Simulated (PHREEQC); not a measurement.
PHREEQC input (ion-association model, wateq4f.dat):

```
SOLUTION 1
  temp 25
  units mol/kgw
  pH 7 charge
  F 0.568
  N(-3) 0.27
  Si 0.0033
  Cl 0.00022
END
```

Output (species under 1e-12 mol/kgw left out):

```
Initial solution 1.

-----------------------------Solution composition------------------------------

	Elements           Molality       Moles

	Cl                2.200e-04   2.200e-04
	F                 5.680e-01   5.680e-01
	N(-3)             2.700e-01   2.700e-01
	Si                3.300e-03   3.300e-03

----------------------------Description of solution----------------------------

                                       pH  =   3.156      Charge balance
                                       pe  =   4.000
                        Activity of water  =   0.988
                 Ionic strength (mol/kgw)  =   2.742e-01
                       Mass of water (kg)  =   1.000e+00
                 Total alkalinity (eq/kg)  =  -2.982e-01
                       Temperature (°C)  =  25.00
                  Electrical balance (eq)  =   8.162e-16
 Percent error, 100*(Cat-|An|)/(Cat+|An|)  =   0.00
                               Iterations  =  14
                                  Total H  = 1.123775e+02
                                  Total O  = 5.550622e+01

----------------------------Distribution of species----------------------------

                                               Log       Log       Log    mole V
   Species          Molality    Activity  Molality  Activity     Gamma  cm³/mol

   H+              8.893e-04   6.986e-04    -3.051    -3.156    -0.105      0.00
   OH-             2.079e-11   1.416e-11   -10.682   -10.849    -0.167     (0)
   H2O             5.551e+01   9.882e-01     1.744    -0.005     0.000     18.07
Cl            2.200e-04
   Cl-             2.200e-04   1.513e-04    -3.658    -3.820    -0.163     (0)
F             5.680e-01
   F-              1.776e-01   1.210e-01    -0.750    -0.917    -0.167     (0)
   HF              1.190e-01   1.268e-01    -0.924    -0.897     0.027     (0)
   HF2-            8.643e-02   5.888e-02    -1.063    -1.230    -0.167     (0)
   H2F2            3.933e-02   4.190e-02    -1.405    -1.378     0.027     (0)
   SiF6-2          3.300e-03   8.794e-04    -2.481    -3.056    -0.574     (0)
N(-3)         2.700e-01
   NH4+            2.700e-01   1.986e-01    -0.569    -0.702    -0.133     (0)
   NH3             1.620e-07   1.620e-07    -6.790    -6.790     0.000     (0)
Si            3.300e-03
   SiF6-2          3.300e-03   8.794e-04    -2.481    -3.056    -0.574     (0)

------------------------------Saturation indices-------------------------------

  Phase               SI** log IAP   log K(298 K,   1 atm)

  Chalcedony      -11.57    -15.12   -3.55  SiO2
  Cristobalite    -11.53    -15.12   -3.59  SiO2
  H2(g)           -14.31    -17.46   -3.15  H2
  H2O(g)           -1.52     -0.01    1.51  H2O
  NH3(g)           -8.56     -6.79    1.77  NH3
  O2(g)           -54.57    -57.47   -2.89  O2
  Quartz          -11.14    -15.12   -3.98  SiO2
  Silicagel       -12.10    -15.12   -3.02  SiO2
  SiO2(a)         -12.41    -15.12   -2.71  SiO2

**For a gas, SI = log10(fugacity). Fugacity = pressure * phi / 1 atm.
  For ideal gases, phi = 1.
```

Precipitation was switched off in this run. Complexes and solids missing from the database can't appear. wateq4f.dat counts part of the HF as a dimer, H2F2, which phreeqc.dat doesn't know; its constant is uncertain. SiF6-2 is the database's only silicon fluoride. Rows of some solids may be left out of the saturation table. The pe isn't typed and stays at its default of 4, so the indices of metals, sulfur and redox gases mean little.
